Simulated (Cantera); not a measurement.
A freely propagating, adiabatic, planar premixed flame of C2H6 : O2 : N2 = 1 : 2.92 : 11 (molar parts), unburnt at 575 K and 4880 Torr; multicomponent transport, grid criteria slope 0.08 and curve 0.16, no radiation.

Detailed kinetics in Cantera: GRI-Mech 3.0 (53 species, 325 reactions). Burning velocities carry a grid error of a few per cent, more on coarse grids.

Problem. Predict: laminar burning velocity; thermal thickness; peak x(CO); peak x(OH); peak x(C2H4); peak x(O).

Solution. 
```
Quantity                      Value
------------------------  ---------
laminar burning velocity  80.6 cm/s
thermal thickness         0.0643 mm
peak x(CO)                   0.0745
peak x(OH)                  0.00593
peak x(C2H4)                0.00853
peak x(O)                   0.00121
```
